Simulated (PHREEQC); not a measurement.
0.039 mol of Quartz (SiO2) reacts with 1 kg of water at 25 °C by the database's rate law, with 1 m² per mol, salt factor 1. Oxygen alone is held at its pressure in air (log pO2 = -0.68). The system is closed to CO2. Precipitation was switched off in this run.

Model: ion-association model, phreeqc.dat, run in PHREEQC.

Predict SI of Quartz at time (s) = 158000, 1000000, 1580000, 3980000.


| time (s) | SI of Quartz |
|---|---|
| 158000 | -5.92 |
| 1000000 | -5.12 |
| 1580000 | -4.92 |
| 3980000 | -4.52 |
